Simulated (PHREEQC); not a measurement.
PHREEQC input (ion-association model, wateq4f.dat):

```
SOLUTION 1
  temp 25
  units mol/kgw
  pH 7 charge
  B 0.0077
  K 0.168
  Cl 0.072
END
```

Output (species under 1e-08 mol/kgw left out):

```
Initial solution 1.

-----------------------------Solution composition------------------------------

	Elements           Molality       Moles

	B                 7.700e-03   7.700e-03
	Cl                7.200e-02   7.200e-02
	K                 1.680e-01   1.680e-01

----------------------------Description of solution----------------------------

                                       pH  =  12.806      Charge balance
                                       pe  =   4.000
                        Activity of water  =   0.994
                 Ionic strength (mol/kgw)  =   1.680e-01
                       Mass of water (kg)  =   1.000e+00
                 Total alkalinity (eq/kg)  =   9.600e-02
                       Temperature (°C)  =  25.00
                  Electrical balance (eq)  =  -2.637e-16
 Percent error, 100*(Cat-|An|)/(Cat+|An|)  =  -0.00
                               Iterations  =   9
                                  Total H  = 1.111161e+02
                                  Total O  = 5.561762e+01

----------------------------Distribution of species----------------------------

                                               Log       Log       Log    mole V
   Species          Molality    Activity  Molality  Activity     Gamma  cm³/mol

   OH-             8.830e-02   6.366e-02    -1.054    -1.196    -0.142     (0)
   H2O             5.551e+01   9.943e-01     1.744    -0.002     0.000     18.07
B             7.700e-03
   H2BO3-          7.699e-03   5.370e-03    -2.114    -2.270    -0.156     (0)
   H3BO3           1.404e-06   1.459e-06    -5.853    -5.836     0.017     (0)
Cl            7.200e-02
   Cl-             7.200e-02   5.221e-02    -1.143    -1.282    -0.140     (0)
K             1.680e-01
   K+              1.680e-01   1.218e-01    -0.775    -0.914    -0.140     (0)

------------------------------Saturation indices-------------------------------

  Phase               SI** log IAP   log K(298 K,   1 atm)

  H2(g)           -33.61    -36.76   -3.15  H2
  H2O(g)           -1.51     -0.00    1.51  H2O
  O2(g)           -15.97    -18.86   -2.89  O2

**For a gas, SI = log10(fugacity). Fugacity = pressure * phi / 1 atm.
  For ideal gases, phi = 1.
```

This is a speciation only: nothing precipitates in the calculation. Species that the database lacks are ignored. Rows of some solids may be left out of the saturation table. The pe isn't typed and stays at its default of 4, so the indices of metals, sulfur and redox gases mean little.
